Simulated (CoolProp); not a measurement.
A simple Rankine cycle with R1234yf: condensing at 295.15 K, boiler at 2.27 MPa, turbine inlet 350 K, turbine efficiency 0.85, pump efficiency 0.7, no recuperator. Each further row changes one setting.

Values from CoolProp's reference Helmholtz-energy equation of state, Lemmon 2022.

| case | thermal efficiency (%) | net work (kJ/kg) | heat in (kJ/kg) | turbine exit temperature (K) | volume ratio over the turbine |
|---|---|---|---|---|---|
| as stated | 9.8 | 16.9 | 171 | 301.7 | 4.43 |
| turbine inlet 370 K | 10.1 | 20.3 | 201 | 327.4 | 4.00 |
| condensing temperature 287.15 K | ___ | 20.4 | 182 | 295.2 | 5.64 |
| boiler pressure 1.59 MPa | ___ | 14.7 | 188 | 320.6 | 2.69 |
| turbine efficiency 0.75 | 8.5 | 14.6 | 171 | 303.9 | ___ |

Task: What belongs in the gaps?

Result: 
- condensing temperature 287.15 K, thermal efficiency (%): 11.2
- boiler pressure 1.59 MPa, thermal efficiency (%): 7.8
- turbine efficiency 0.75, volume ratio over the turbine: 4.48
